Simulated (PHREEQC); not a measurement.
## Spent oxide etchant

Solution (25 °C): 1.6 mmol/kgw HF, 0.4 mmol/kgw (NH4)2SiF6 and 52 mmol/kgw HBF4. Closed to the air; pH follows from the charge balance.

All values are PHREEQC results (ion-association model, phreeqc.dat), not measurements.

Task: Give the saturation index SI = log(IAP/K) of SiO2(a) (SiO2), Chalcedony (SiO2), Quartz (SiO2), before anything precipitates. Which could form?

Result: SiO2(a) -3.35; Chalcedony -2.51; Quartz -2.08. All of them are undersaturated. (pH 1.37.)

SiF6-2 is the database's only silicon fluoride. Real BF4- forms and hydrolyses slowly; the run takes it at equilibrium.

A positive SI says that a solid can form, not how fast.
